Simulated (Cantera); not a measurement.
An isothermal, constant-pressure homogeneous reactor starts with CH4 : H2O : N2 = 1 : 0.73 : 0.0084 (molar parts), at 1550 K and 610000 Pa.

Detailed kinetics in Cantera: GRI-Mech 3.0 (53 species, 325 reactions). GRI-Mech 3.0 stops at C3 and has no aromatics, soot or wall deposition, so with more carbon than oxygen in the feed, carbon stays in small species such as C2H2 where larger ones or solid carbon would form.

x: mole fraction; the columns are a selection and need not sum to one.

```
t (s)     x CH4  x H2O  x H2O2     x CH3   x HO2   x CH2CO       x O
--------  -----  -----  ------  --------  ------  --------  --------
2.00e-5   0.575  0.420  <1e-12  0.000113  <1e-12    <1e-12  1.14e-12
8.60e-5   0.574  0.420  <1e-12         ?  <1e-12  2.94e-12  1.87e-12
0.000369  0.571  0.420  <1e-12  0.000194  <1e-12  7.51e-10  3.30e-12
0.00159   0.555  0.417  <1e-12  0.000251  <1e-12   2.11e-7  5.52e-12
0.00682   0.487  0.400  <1e-12  0.000203  <1e-12   8.27e-6  3.69e-12
0.0293    0.337  0.359  <1e-12  0.000128  <1e-12   2.35e-5  1.78e-12
0.126     0.204  0.314  <1e-12   8.72e-5  <1e-12   2.79e-5  1.48e-12
0.541     0.198  0.261  <1e-12   8.21e-5  <1e-12   1.79e-5  1.36e-12
2.33      0.188  0.171  <1e-12   7.09e-5  <1e-12   6.66e-6  1.02e-12
10.0          ?      ?  <1e-12         ?  <1e-12         ?    <1e-12
```

Question: Some entries are withheld; supply them.

Answer: 
- 8.60e-5, x CH3: 0.000145
- 10.0, x CH4: 0.150
- 10.0, x H2O: 0.0856
- 10.0, x CH3: 5.17e-5
- 10.0, x CH2CO: 2.14e-6
